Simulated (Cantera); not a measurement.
Standard-state values (1 bar) from the NASA 1993 polynomials, evaluated with Cantera. Values are per mole of reaction as written; species without (g) are pure solids or liquids, kept so even where they would boil at 1 bar.

Question: Between 775 and 1125 K, where is each reaction favourable under standard conditions?
- C + 4 TiCl3(g) ⇌ 4 TiCl2 + CCl4(g)

Answer: 
- C + 4 TiCl3(g) ⇌ 4 TiCl2 + CCl4(g): ΔG° is 459 kJ at 775 K and 648 kJ at 1125 K; it stays positive (K < 1). ΔH° is 58 kJ and ΔS° -524 J/K at 1125 K.
